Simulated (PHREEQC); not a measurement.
Predominance of Fe at 10 °C: total Fe 2e-06 mol/kgw, in an inert sodium salt; pH is set by adding NaOH or an inert acid, and the ionic strength runs from 0.10 to 0.23 mol/kgw over the map. No CO2 enters from the air. The second axis is pe, inside the stability field of water, with full redox equilibrium. Solids allowed: Goethite, Magnetite. Others were left out.  Each point names the form that holds most of the Fe.

All values are PHREEQC results (ion-association model, wateq4f.dat), not measurements.

Problem. At pe = -1, how does the predominant form change with pH (grid from 2 to 13, step 1)?

Solution. Fe+2 at pH 2 to 6; Magnetite (solid) at pH 7; Goethite (solid) at pH 8 to 13.

Problem. At pe = 11, how does the predominant form change with pH (grid from 1 to 10, step 1)?

Solution. Fe+2 at pH 1 to 2; Goethite (solid) at pH 3 to 10.

Phases and species missing from the database can't appear, and slow reactions may keep a real system off this map. Constants without temperature data keep their 25 °C values here. Solid Fe(OH)2 and iron metal are not in the database.
